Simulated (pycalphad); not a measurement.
Source of the numbers: pycalphad with the COST 507 light-alloy database (1999); pressure 1 atm. No gas phase is included, though pure Mg would boil below 1377 °C. These are 1990s assessments: newer ones move some temperatures and phases. Diffusion is slow at the low end, where real alloys seldom reach equilibrium.

Problem. How does the equilibrium phase assembly of Mg-5.02Si-1.05Cu (at.%) change on cooling from 1377 °C to 77 °C?

Solution. 
```
T (°C)             phases above             phases below
------  -----------------------  -----------------------
775.8                    LIQUID           LIQUID + MG2SI
629.7            LIQUID + MG2SI  HCP_A3 + LIQUID + MG2SI
478.4   HCP_A3 + LIQUID + MG2SI   CUMG2 + HCP_A3 + MG2SI
```
Changes were sought between steps of 50 K, so a narrower field can be missed.

Database names, with the compositions (at.%) that they take in these runs: MG2SI: Mg 67 Si 33; CUMG2: Mg 67 Cu 33. HCP_A3 is hcp.
